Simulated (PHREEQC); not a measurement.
## Polishing slurry liquid: speciation

Make-up at 20 °C: 0.21 mol TMAH and 0.0017 mol Al2(SO4)3 per kg of water. Closed to the air; pH follows from the charge balance.

All values are PHREEQC results (ion-association model, phreeqc.dat), not measurements.

Task: Give the saturation index SI = log(IAP/K) of Gibbsite (Al(OH)3), Al(OH)3(a) (Al(OH)3), before anything precipitates. Which could form?

Result: Gibbsite -1.11; Al(OH)3(a) -3.85. All of them are undersaturated. (pH 13.31.)

(CH3)4N+ isn't in the database: it is added as a free cation with an ion size of 4 Å.
